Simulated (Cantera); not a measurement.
An adiabatic, constant-volume homogeneous reactor starts with C2H4 : O2 : N2 = 1 : 5.66 : 43.6 (molar parts), at 1650 K and 7.90 bar.

Computed with Cantera and GRI-Mech 3.0 (53 species, 325 reactions). GRI-Mech 3.0 was tuned for natural gas; its chemistry of ethylene as a main component is partial and can be far from experiment.

Problem. Predict: time of steepest temperature rise; temperature at 1.00 s; equilibrium temperature; x(O2) at 1.00 s; x(H2O) at 1.00 s; x(NO) at 1.00 s.

Solution. 
```
Item                                                               Value
---------------------------------  -------------------------------------
time of steepest temperature rise                                5.51 µs
temperature at 1.00 s                                             2473 K
equilibrium temperature                                           2473 K
x(O2) at 1.00 s                    0.0472 (gas-phase equilibrium 0.0472)
x(H2O) at 1.00 s                   0.0379 (gas-phase equilibrium 0.0379)
x(NO) at 1.00 s                    0.0109 (gas-phase equilibrium 0.0109)
```
